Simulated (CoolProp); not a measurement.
The fluid at 350.77 K and 0.193 MPa is throttled through a valve to 0.078 MPa with no heat exchange. The same conditions are run with several fluids, on thermodynamics alone (safety and materials aside).

Model: reference Helmholtz-energy equation of state of each fluid (R1234ze(Z): Akasaka 2019; ammonia: Gao 2020; trans-2-butene: Lemmon 2005; CHF3 (R23): Penoncello 2003; isobutane: Bücker 2006), in CoolProp.

Question: Rank R1234ze(Z), ammonia, trans-2-butene, CHF3 (R23), isobutane by temperature change (K), highest first.

Answer: CHF3 (R23) (-0.9), isobutane (-1.5), ammonia (-1.9), trans-2-butene (-2.0), R1234ze(Z) (-2.5)

| fluid | final density (kg/m³) |
|---|---|
| R1234ze(Z) | 3.13 |
| ammonia | 0.460 |
| trans-2-butene | 1.53 |
| CHF3 (R23) | 1.88 |
| isobutane | 1.58 |
